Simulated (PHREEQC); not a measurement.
PHREEQC input (ion-association model, phreeqc.dat):

```
SOLUTION 1
  temp 25
  units mol/kgw
  pH 7 charge
  Cl 0.464078
  Cd 0.22
  K 0.024
END
```

Output (species under 1e-12 mol/kgw left out):

```
Initial solution 1.

-----------------------------Solution composition------------------------------

	Elements           Molality       Moles

	Cd                2.200e-01   2.200e-01
	Cl                4.641e-01   4.641e-01
	K                 2.400e-02   2.400e-02

----------------------------Description of solution----------------------------

                                       pH  =   4.206      Charge balance
                                       pe  =   4.000
    Specific Conductance (µS/cm,  25°C)  = 14822
                        Density (g/cm³)  =   1.03257
                               Volume (L)  =   1.00925
                        Activity of water  =   0.992
                 Ionic strength (mol/kgw)  =   2.310e-01
                       Mass of water (kg)  =   1.000e+00
                 Total alkalinity (eq/kg)  =  -7.800e-05
                       Temperature (°C)  =  25.00
                  Electrical balance (eq)  =   5.529e-12
 Percent error, 100*(Cat-|An|)/(Cat+|An|)  =   0.00
                               Iterations  =   8
                                  Total H  = 1.110125e+02
                                  Total O  = 5.550622e+01

----------------------------Distribution of species----------------------------

                                               Log       Log       Log    mole V
   Species          Molality    Activity  Molality  Activity     Gamma  cm³/mol

   H+              7.864e-05   6.228e-05    -4.104    -4.206    -0.101      0.00
   OH-             2.320e-10   1.613e-10    -9.635    -9.792    -0.158     -3.43
   H2O             5.551e+01   9.925e-01     1.744    -0.003     0.000     18.07
Cd            2.200e-01
   CdCl+           1.336e-01   9.897e-02    -0.874    -1.004    -0.130      7.84
   CdCl2           5.503e-02   5.804e-02    -1.259    -1.236     0.023     23.14
   Cd+2            2.444e-02   7.367e-03    -1.612    -2.133    -0.521    -17.85
   CdCl3-          6.953e-03   5.152e-03    -2.158    -2.288    -0.130     69.74
   CdOHCl          6.177e-07   6.514e-07    -6.209    -6.186     0.023     (0)
   CdOH+           1.318e-08   9.764e-09    -7.880    -8.010    -0.130     (0)
   Cd2OH+3         5.234e-09   3.523e-10    -8.281    -9.453    -1.172     (0)
Cl            4.641e-01
   Cl-             1.996e-01   1.407e-01    -0.700    -0.852    -0.152     18.49
   CdCl+           1.336e-01   9.897e-02    -0.874    -1.004    -0.130      7.84
   CdCl2           5.503e-02   5.804e-02    -1.259    -1.236     0.023     23.14
   CdCl3-          6.953e-03   5.152e-03    -2.158    -2.288    -0.130     69.74
   CdOHCl          6.177e-07   6.514e-07    -6.209    -6.186     0.023     (0)
K             2.400e-02
   K+              2.400e-02   1.682e-02    -1.620    -1.774    -0.154      9.37

------------------------------Saturation indices-------------------------------

  Phase               SI** log IAP   log K(298 K,   1 atm)

  Cd(OH)2          -7.38      6.27   13.65  Cd(OH)2
  H2(g)           -16.46    -19.56   -3.10  H2
  H2O(g)           -1.51     -0.00    1.50  H2O
  O2(g)           -50.37    -53.26   -2.89  O2
  Sylvite          -3.53     -2.63    0.90  KCl

**For a gas, SI = log10(fugacity). Fugacity = pressure * phi / 1 atm.
  For ideal gases, phi = 1.
```

This is a speciation only: nothing precipitates in the calculation. Rows of some solids may be left out of the saturation table. The pe isn't typed and stays at its default of 4, so the indices of metals, sulfur and redox gases mean little. The printed conductance leaves out ions that have no diffusion coefficient in the database.
